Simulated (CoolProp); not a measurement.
2000 sccm (0 °C, 1 atm) of nitrogen bubbles through liquid acetone at 275.3 K and leaves saturated at a total pressure of 0.15 MPa (ideal gas phase). Each further row changes one setting.

Values from CoolProp's reference Helmholtz-energy equation of state, Lemmon 2006. It is a short technical equation, of lower accuracy than the large ones.

| case | vapour pressure (kPa) | mole fraction of vapour | delivery (mg/min) | delivery (sccm) | change of delivery for a bath 1 K warmer (%) |
|---|---|---|---|---|---|
| as stated | 10.4 | 0.0694 | 386 | 149 | 5.7 |
| bath temperature 280.3 K | 13.4 | 0.0895 | 510 | 197 | 5.6 |
| total pressure 0.3 MPa | 10.4 | 0.0347 | 186 | 71.9 | 5.5 |
